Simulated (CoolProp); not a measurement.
Vapour pressure (MPa) of CF3OCH3 (HFE-143m): the reference equation beside estimates from Tc = 377.9 K, pc = 3.645 MPa, ω = 0.289. Clausius-Clapeyron is anchored at 302.7 K with a constant enthalpy of vaporisation of 17.39 kJ/mol.

The numbers come from the reference Helmholtz-energy equation of state, Akasaka 2012 in CoolProp.

```json
[
 {"T (K)": "295.2", "reference": "0.5263", "Lee-Kesler": "0.5309", "Clausius-Clapeyron": "0.5492"},
 {"T (K)": "302.7", "reference": "0.6546", "Lee-Kesler": "(withheld)", "Clausius-Clapeyron": "0.6546"},
 {"T (K)": "310.3", "reference": "0.8073", "Lee-Kesler": "(withheld)", "Clausius-Clapeyron": "0.7754"},
 {"T (K)": "317.8", "reference": "0.9825", "Lee-Kesler": "0.9896", "Clausius-Clapeyron": "(withheld)"},
 {"T (K)": "325.4", "reference": "1.188", "Lee-Kesler": "1.195", "Clausius-Clapeyron": "(withheld)"},
 {"T (K)": "332.9", "reference": "1.420", "Lee-Kesler": "1.427", "Clausius-Clapeyron": "1.225"},
 {"T (K)": "340.5", "reference": "1.688", "Lee-Kesler": "1.696", "Clausius-Clapeyron": "1.410"},
 {"T (K)": "348", "reference": "1.989", "Lee-Kesler": "1.997", "Clausius-Clapeyron": "1.609"},
 {"T (K)": "355.6", "reference": "2.333", "Lee-Kesler": "2.343", "Clausius-Clapeyron": "1.830"},
 {"T (K)": "363.1", "reference": "2.718", "Lee-Kesler": "2.729", "Clausius-Clapeyron": "2.066"},
 {"T (K)": "370.6", "reference": "3.154", "Lee-Kesler": "3.165", "Clausius-Clapeyron": "2.322"}
]
```

**Question.** What belongs in the gaps?

**Answer.** 
- 302.7, Lee-Kesler: 0.6602
- 310.3, Lee-Kesler: 0.8137
- 317.8, Clausius-Clapeyron: 0.9090
- 325.4, Clausius-Clapeyron: 1.060

Absolute difference from the reference over all 11 rows, mean and median: Lee-Kesler 0.6 and 0.5 %, Clausius-Clapeyron 13.4 and 13.7 %.
